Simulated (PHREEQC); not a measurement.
A made-up water analysis in mmol/kgw, 25 °C, pH 6.73, pe 3: Na 0.0179; K 0.000463; Ca 0.0112; Mg 0.000158; Cl 0.0168; S(6) 0.00688; Alkalinity (meq/kgw) 0.0123; Zn 0.000115; Li 0.000991; Ba 0.00108; B 0.000601.

Valence states are taken as typed.

All values are PHREEQC results (ion-association model, wateq4f.dat), not measurements.

Each row changes one thing in this solution. Precipitation was switched off in this run.

```
case                                               HCO3- (mol/kgw)  CO2 (mol/kgw)  CaSO4 (mol/kgw)  BaSO4 (mol/kgw)  CO3-2 (mol/kgw)  H2BO3- (mol/kgw)  SI of Barite (BaSO4)  SI of Zincite(c) (ZnO)
-------------------------------------------------  ---------------  -------------  ---------------  ---------------  ---------------  ----------------  --------------------  ----------------------
as made                                                    1.24e-5        5.15e-6          1.42e-8          3.44e-9          3.22e-9           1.87e-9                 -1.19                   -4.64
pH from 6.73 to 6.43 at the same alkalinity                1.26e-5        1.05e-5          1.42e-8          3.44e-9          1.64e-9          9.38e-10                 -1.19                   -5.24
Na from 0.0179 to 0.0537 mmol/kgw                          1.24e-5        5.15e-6          1.41e-8          3.41e-9          3.23e-9           1.87e-9                 -1.20                   -4.64
temperature from 25 to 75 °C at the same typed pH                …              …          2.10e-8          3.41e-9          4.73e-9           4.07e-9                 -1.62                   -2.40
pH from 6.73 to 7.03 at the same alkalinity                1.23e-5        2.55e-6          1.42e-8          3.44e-9          6.34e-9           3.72e-9                 -1.19                   -4.04
all concentrations times 2 at the same typed pH            2.47e-5        1.02e-5          5.52e-8                …          6.47e-9                 …                 -0.61                   -4.35
```

**Question.** Some entries are withheld; supply them.

**Answer.** 
- temperature from 25 to 75 °C at the same typed pH, HCO3- (mol/kgw): 1.14e-5
- temperature from 25 to 75 °C at the same typed pH, CO2 (mol/kgw): 4.41e-6
- all concentrations times 2 at the same typed pH, BaSO4 (mol/kgw): 1.33e-8
- all concentrations times 2 at the same typed pH, H2BO3- (mol/kgw): 3.75e-9

Constants without temperature data keep their 25 °C values here.
